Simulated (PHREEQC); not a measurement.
Synthetic water in mmol/kgw, 81 °C, pH 5.87, pe 8.1:

```json
[
 {"constituent": "Na", "mmol/kgw": "0.101"},
 {"constituent": "K", "mmol/kgw": "0.00511"},
 {"constituent": "Ca", "mmol/kgw": "0.0314"},
 {"constituent": "Mg", "mmol/kgw": "0.00894"},
 {"constituent": "Cl", "mmol/kgw": "0.0994"},
 {"constituent": "S(6)", "mmol/kgw": "0.00566"},
 {"constituent": "Alkalinity (meq/kgw)", "mmol/kgw": "0.0775"},
 {"constituent": "Cd", "mmol/kgw": "0.000795"},
 {"constituent": "B", "mmol/kgw": "0.000967"},
 {"constituent": "Ba", "mmol/kgw": "0.00223"}
]
```

Valence states are taken as typed.

Equilibrium calculation in PHREEQC: ion-association model, phreeqc.dat.

```json
[
 {"quantity": "CO2 (mol/kgw)", "before": "0.000228", "after": "0.000549"},
 {"quantity": "CO3-2 (mol/kgw)", "before": "4.63e-9", "after": "2.02e-9"},
 {"quantity": "(CO2)2 (mol/kgw)", "before": "3.68e-9", "after": "2.12e-8"},
 {"quantity": "HSO4- (mol/kgw)", "before": "2.91e-9", "after": "6.80e-9"},
 {"quantity": "H2BO3- (mol/kgw)", "before": "9.94e-10", "after": "4.24e-10"},
 {"quantity": "SI of Barite (BaSO4)", "before": "-1.47", "after": "-1.48"},
 {"quantity": "SI of Otavite (CdCO3)", "before": "-2.41", "after": "-2.77"}
]
```

Name the change that produced these shifts.
(A) Mg from 0.00894 to 0.0179 mmol/kgw
(B) Ca from 0.0314 to 0.0157 mmol/kgw
(C) pH from 5.87 to 5.5 at the same alkalinity
(D) temperature from 81 to 5 °C at the same typed pH

C, pH from 5.87 to 5.5 at the same alkalinity

This is a speciation only: nothing precipitates in the calculation. Constants without temperature data keep their 25 °C values here.
